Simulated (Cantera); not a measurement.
Predominance diagram of V at 800 K against the partial pressures of O2 and N2 (log10, bar). Standard-state values (1 bar) from the NASA 1993 polynomials, evaluated with Cantera. Candidates: V(s), VN(s), VO(s), V2O3(s), V2O4(s), V2O5(s). Only these pure phases compete in this equilibrium. VN, VO: taken at fixed stoichiometry. Not in the tables: V3O5 to V6O13, V2N.

**Question.** Which phase is stable at these pairs, and which metal-bearing vapour leads over it? (-7.1, -8.4); (-18.8, -6.3); (-21.2, -8.4); (-9.4, -8.4); (0, -16.9); (-7.1, -19); (-37.6, -6.3)

**Answer.** 
```json
[
 {"log p(O2)": "-7.1", "log p(N2)": "-8.4", "phase": "V2O4(s)", "chief vapour": "VO2", "log p (bar)": "-21.0"},
 {"log p(O2)": "-18.8", "log p(N2)": "-6.3", "phase": "V2O3(s)", "chief vapour": "VO2", "log p (bar)": "-21.0"},
 {"log p(O2)": "-21.2", "log p(N2)": "-8.4", "phase": "V2O3(s)", "chief vapour": "VO2", "log p (bar)": "-21.6"},
 {"log p(O2)": "-9.4", "log p(N2)": "-8.4", "phase": "V2O4(s)", "chief vapour": "VO2", "log p (bar)": "-21.0"},
 {"log p(O2)": "0", "log p(N2)": "-16.9", "phase": "V2O5(s)", "chief vapour": "VO2", "log p (bar)": "-22.7"},
 {"log p(O2)": "-7.1", "log p(N2)": "-19", "phase": "V2O4(s)", "chief vapour": "VO2", "log p (bar)": "-21.0"},
 {"log p(O2)": "-37.6", "log p(N2)": "-6.3", "phase": "VN(s)", "chief vapour": "VO2", "log p (bar)": "-27.5"}
]
```
